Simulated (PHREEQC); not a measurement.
PHREEQC input (ion-association model, wateq4f.dat):

```
SOLUTION 1
  temp 35
  units mol/kgw
  pH 7 charge
  S(6) 0.00661
  Cu(2) 0.0065
  Na 0.00022
END
```

Output:

```
Initial solution 1.

-----------------------------Solution composition------------------------------

	Elements           Molality       Moles

	Cu(2)             6.500e-03   6.500e-03
	Na                2.200e-04   2.200e-04
	S(6)              6.610e-03   6.610e-03

----------------------------Description of solution----------------------------

                                       pH  =   4.870      Charge balance
                                       pe  =   4.000
                        Activity of water  =   1.000
                 Ionic strength (mol/kgw)  =   1.937e-02
                       Mass of water (kg)  =   1.000e+00
                 Total alkalinity (eq/kg)  =   1.737e-14
                       Temperature (°C)  =  35.00
                  Electrical balance (eq)  =   2.636e-14
 Percent error, 100*(Cat-|An|)/(Cat+|An|)  =   0.00
                               Iterations  =   8
                                  Total H  = 1.110125e+02
                                  Total O  = 5.553268e+01

----------------------------Distribution of species----------------------------

                                               Log       Log       Log    mole V
   Species          Molality    Activity  Molality  Activity     Gamma  cm³/mol

   H+              1.516e-05   1.347e-05    -4.819    -4.870    -0.051      0.00
   OH-             1.759e-09   1.524e-09    -8.755    -8.817    -0.062     (0)
   H2O             5.551e+01   9.998e-01     1.744    -0.000     0.000     18.12
Cu(2)         6.500e-03
   Cu+2            4.748e-03   2.818e-03    -2.324    -2.550    -0.227     (0)
   CuSO4           1.732e-03   1.740e-03    -2.761    -2.759     0.002     (0)
   Cu2(OH)2+2      8.720e-06   4.999e-06    -5.059    -5.301    -0.242     (0)
   CuOH+           2.406e-06   2.091e-06    -5.619    -5.680    -0.061     (0)
   Cu(OH)2         3.227e-07   3.241e-07    -6.491    -6.489     0.002     (0)
   Cu(OH)3-        1.665e-15   1.449e-15   -14.778   -14.839    -0.060     (0)
   Cu(OH)4-2       3.743e-23   2.146e-23   -22.427   -22.668    -0.242     (0)
H(0)          2.324e-21
   H2              1.162e-21   1.167e-21   -20.935   -20.933     0.002     (0)
Na            2.200e-04
   Na+             2.167e-04   1.890e-04    -3.664    -3.724    -0.060     (0)
   NaSO4-          3.255e-06   2.849e-06    -5.487    -5.545    -0.058     (0)
O(0)          0.000e+00
   O2              0.000e+00   0.000e+00   -47.394   -47.392     0.002     (0)
S(6)          6.610e-03
   SO4-2           4.869e-03   2.829e-03    -2.313    -2.548    -0.236     (0)
   CuSO4           1.732e-03   1.740e-03    -2.761    -2.759     0.002     (0)
   HSO4-           5.336e-06   4.649e-06    -5.273    -5.333    -0.060     (0)
   NaSO4-          3.255e-06   2.849e-06    -5.487    -5.545    -0.058     (0)

------------------------------Saturation indices-------------------------------

  Phase               SI** log IAP   log K(308 K,   1 atm)

  Antlerite         0.99      9.28    8.29  Cu3(OH)4SO4
  Brochantite       1.13     16.47   15.34  Cu4(OH)6SO4
  Chalcanthite     -2.49     -5.10   -2.61  CuSO4:5H2O
  Cu(OH)2          -1.09      7.19    8.28  Cu(OH)2
  CuOCuSO4         -8.59      2.09   10.68  CuO:CuSO4
  CuSO4            -7.68     -5.10    2.58  CuSO4
  H2(g)           -17.74    -20.93   -3.19  H2
  H2O(g)           -1.26     -0.00    1.26  H2O
  Langite           0.63     16.47   15.85  Cu4(OH)6SO4:H2O
  Mirabilite       -9.33    -10.00   -0.66  Na2SO4:10H2O
  O2(g)           -44.43    -47.39   -2.96  O2
  Tenorite         -0.07      7.19    7.26  CuO
  Thenardite       -9.80    -10.00   -0.19  Na2SO4

**For a gas, SI = log10(fugacity). Fugacity = pressure * phi / 1 atm.
  For ideal gases, phi = 1.
```

Precipitation was switched off in this run. Rows of some solids may be left out of the saturation table. The pe isn't typed and stays at its default of 4, so the indices of metals, sulfur and redox gases mean little. Solids whose constants lack an enthalpy keep their 25 °C log K in the table.
